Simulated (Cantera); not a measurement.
Feed: 1 mol CH2F2, 1.6 mol F2, 0.77 mol H2, at 2652 °C and 17.0 mbar.

Equilibrium computed with Cantera from the NASA thermochemical tables; the gas is ideal and each condensed phase is pure. Candidate condensed phases: C, C6H6, C7H8, C8H18; 95 gas species. Rates play no part.

Base state: HF 0.661, F 0.277, CF 0.0273, H 0.0117, CF2 0.0115, C3 0.00808, C 0.00143, C2 0.000808 (mole fractions); condensed: C(graphite).

Question: What changes in the equilibrium state with this change: CH2F2 replaced by CHF3?

Answer: 
```tsv
species	before	after
F	0.277	0.487
HF	0.661	0.414
CF	0.0273	0.0481
CF2	0.0115	0.0357
H	0.0117	0.00418
H2	0.000151	1.91e-5
CF3	1.19e-5	6.43e-5
C2F2	5.21e-6	1.61e-5
C2H	8.99e-5	3.20e-5
C2HF	1.86e-5	1.17e-5
C(graphite), mol	0.647	0.321
```
